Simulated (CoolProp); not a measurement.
A single-stage vapour-compression cycle with the fluid: evaporating at 297.15 K (dew point), condensing at 336.15 K (bubble point), superheat 10 K, subcooling 0 K, compressor efficiency 0.6, no pressure losses. The same conditions are run with several fluids, on thermodynamics alone (safety and materials aside).

Values from CoolProp's reference Helmholtz-energy equation of state of each fluid (CF3OCH3 (HFE-143m): Akasaka 2012; R407C: Lemmon 2003; R245fa: Akasaka 2015; n-pentane: Thol 2019; R113: Marx 1992; CH2F2 (R32): Tillner-Roth 1997). Blends and air are pseudo-pure fits.

Rank CF3OCH3 (HFE-143m), R407C, R245fa, n-pentane, R113, CH2F2 (R32) by cooling COP, highest first.

R113 (3.96), n-pentane (3.91), R245fa (3.82), CF3OCH3 (HFE-143m) (3.49), CH2F2 (R32) (3.10), R407C (2.83)

| fluid | pressure ratio | discharge temperature (K) | refrigerating effect (kJ/kg) | volumetric capacity (kJ/m³) |
|---|---|---|---|---|
| CF3OCH3 (HFE-143m) | 2.74 | 357.0 | 129 | 3240 |
| R407C | 2.98 | 374.7 | 130 | 5160 |
| R245fa | 3.52 | 354.6 | 148 | 1160 |
| n-pentane | 3.55 | 351.6 | 290 | 556 |
| R113 | 3.81 | 354.6 | 122 | 393 |
| CH2F2 (R32) | 2.55 | 391.0 | 201 | 8520 |
